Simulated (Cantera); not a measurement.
**Reactions in the system Ba-H-O**

Standard-state values (1 bar) from the NASA 1993 polynomials, evaluated with Cantera. Values are per mole of reaction as written; species without (g) are pure solids or liquids, kept so even where they would boil at 1 bar.

O3(g) + 3 Ba = 3 BaO

| T (K) | ΔH° (kJ) | ΔS° (J/K) | ΔG° (kJ) | log10 K | condensed phases |
|---|---|---|---|---|---|
| 300 | -1786.1 | -209.7 | -1723.2 | 300.03 | Ba(s), BaO(s) |
| 1250 | -1804.6 | -221.6 | -1527.7 | 63.84 | Ba(l), BaO(s) |
| 1275 | -1804.6 | -221.6 | -1522.1 | 62.36 | Ba(l), BaO(s) |
| 1300 | -1804.5 | -221.5 | -1516.6 | 60.94 | Ba(l), BaO(s) |
| 1325 | -1804.5 | -221.5 | -1511.0 | 59.57 | Ba(l), BaO(s) |
| 1350 | -1804.4 | -221.4 | -1505.5 | 58.25 | Ba(l), BaO(s) |
| 1375 | -1804.4 | -221.4 | -1500.0 | 56.98 | Ba(l), BaO(s) |
| 1400 | -1804.3 | -221.3 | -1494.4 | 55.76 | Ba(l), BaO(s) |
| 1425 | -1804.2 | -221.3 | -1488.9 | 54.58 | Ba(l), BaO(s) |
| 1450 | -1804.1 | -221.2 | -1483.4 | 53.44 | Ba(l), BaO(s) |

2 H2O(g) + Ba = H2(g) + Ba(OH)2

| T (K) | ΔH° (kJ) | ΔS° (J/K) | ΔG° (kJ) | log10 K | condensed phases |
|---|---|---|---|---|---|
| 300 | -462.6 | -202.0 | -402.0 | 69.99 | Ba(s), Ba(OH)2(s) |
| 1250 | -407.9 | -118.0 | -260.4 | 10.88 | Ba(l), Ba(OH)2(l) |
| 1275 | -406.8 | -117.1 | -257.4 | 10.55 | Ba(l), Ba(OH)2(l) |
| 1300 | -405.7 | -116.3 | -254.5 | 10.23 | Ba(l), Ba(OH)2(l) |
| 1325 | -404.7 | -115.5 | -251.6 | 9.92 | Ba(l), Ba(OH)2(l) |
| 1350 | -403.6 | -114.7 | -248.7 | 9.62 | Ba(l), Ba(OH)2(l) |
| 1375 | -402.6 | -114.0 | -245.9 | 9.34 | Ba(l), Ba(OH)2(l) |
| 1400 | -401.6 | -113.3 | -243.0 | 9.07 | Ba(l), Ba(OH)2(l) |
| 1425 | -400.6 | -112.5 | -240.2 | 8.81 | Ba(l), Ba(OH)2(l) |
| 1450 | -399.6 | -111.8 | -237.4 | 8.55 | Ba(l), Ba(OH)2(l) |
